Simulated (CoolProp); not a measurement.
The fluid at 305.66 K and 1.46 MPa flows at 0.97 m/s in a round tube of 10 mm bore and 0.25 µm roughness, fully developed (64/Re and Nu = 3.66 if laminar; Colebrook and Gnielinski if turbulent). The same conditions are run with several fluids, on thermodynamics alone (safety and materials aside).

Values from CoolProp's reference Helmholtz-energy equation of state of each fluid (C2F6 (R116): Lemmon 2006; CHF3 (R23): Penoncello 2003; nitrogen: Span 2000; R13: Platzer 1990; ethane: Bücker 2006). The equations of Platzer and Polt are older, rougher fits.

Task: Rank C2F6 (R116), CHF3 (R23), nitrogen, R13, ethane by Reynolds number, highest first.

Result: C2F6 (R116) (60800), R13 (44400), CHF3 (R23) (28300), ethane (18900), nitrogen (8530)

| fluid | Darcy friction factor | pressure drop (Pa/m) | heat-transfer coefficient (W/(m² K)) | mass flow (kg/h) |
|---|---|---|---|---|
| C2F6 (R116) | 0.0201 | 88.7 | 215 | 25.7 |
| CHF3 (R23) | 0.0239 | 50.7 | 118 | 12.4 |
| nitrogen | 0.0323 | 24.5 | 70.0 | 4.42 |
| R13 | 0.0215 | 70.2 | 145 | 19.0 |
| ethane | 0.0263 | 24.0 | 126 | 5.32 |

Transport values come from each fluid's own correlations; those of C2F6 (R116), R13 are estimates that may be off by 10 % or more.
